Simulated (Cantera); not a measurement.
Cantera run:

```python
import numpy as np
import cantera as ct

gas_names = """
    O2 NO2 VO2
""".split()
cond_names = """
    VN(s) VO(s) VO(L) V2O3(s) V2O3(L)
""".split()


# ... load() reads the species with a 1 bar reference pressure and builds the phases ...
species = {s.name: s for s in load("nasa_gas.yaml", gas_names) + load("nasa_condensed.yaml", cond_names)}
# Each term lists the table entries of one substance; the one whose range holds T is used.
reactions = {
    '2 VN + 3 O2(g) = 2 VO + 2 NO2(g)':
        [(-2, ['VN(s)']), (-3, ['O2']), (2, ['VO(s)', 'VO(L)']), (2, ['NO2'])],
    'VN + 7 VO2(g) = 4 V2O3 + NO2(g)':
        [(-1, ['VN(s)']), (-7, ['VO2']), (4, ['V2O3(s)', 'V2O3(L)']), (1, ['NO2'])],
}


def pick(names, T):
    return next(species[n] for n in names if species[n].thermo.min_temp <= T <= species[n].thermo.max_temp)


results = []
for label, terms in reactions.items():
    print(label)
    print("     T/K   dH/kJ  dS/(J/K)   dG/kJ   log10 K")
    for T in [300, 1250, 1350, 1450, 1550, 1650, 1750]:
        used = [(nu, pick(names, T)) for nu, names in terms]
        dH = sum(nu * s.thermo.h(T) for nu, s in used) / 1e6
        dS = sum(nu * s.thermo.s(T) for nu, s in used) / 1e3
        dG = dH - T * dS / 1e3
        logK = -dG * 1e6 / (ct.gas_constant * T * np.log(10))
        results.append((label, T, dH, dS, dG, logK, [s.name for _, s in used]))
        print(f"{T:8g} {dH:8.1f} {dS:8.1f} {dG:8.1f} {logK:8.2f}")
```

Output:

```
2 VN + 3 O2(g) = 2 VO + 2 NO2(g)
     T/K   dH/kJ  dS/(J/K)   dG/kJ   log10 K
     300   -360.9   -131.5   -321.4    55.96
    1250   -351.0   -119.6   -201.5     8.42
    1350   -349.1   -118.1   -189.6     7.33
    1450   -347.0   -116.7   -177.8     6.41
    1550   -344.9   -115.3   -166.2     5.60
    1650   -342.7   -113.9   -154.8     4.90
    1750   -340.3   -112.5   -143.4     4.28
VN + 7 VO2(g) = 4 V2O3 + NO2(g)
     T/K   dH/kJ  dS/(J/K)   dG/kJ   log10 K
     300  -2995.2  -1260.6  -2617.0   455.65
    1250  -2851.9  -1054.2  -1534.2    64.11
    1350  -2833.0  -1039.7  -1429.5    55.31
    1450  -2813.1  -1025.4  -1326.2    47.77
    1550  -2792.1  -1011.4  -1224.4    41.26
    1650  -2769.9   -997.6  -1123.9    35.58
    1750  -2746.7   -983.9  -1024.9    30.59
```

Source: NASA polynomial tables (part measured, part estimated), evaluated in Cantera. VN, VO: taken at fixed stoichiometry. Condensed species are held in their standard states even where they would react or evaporate.
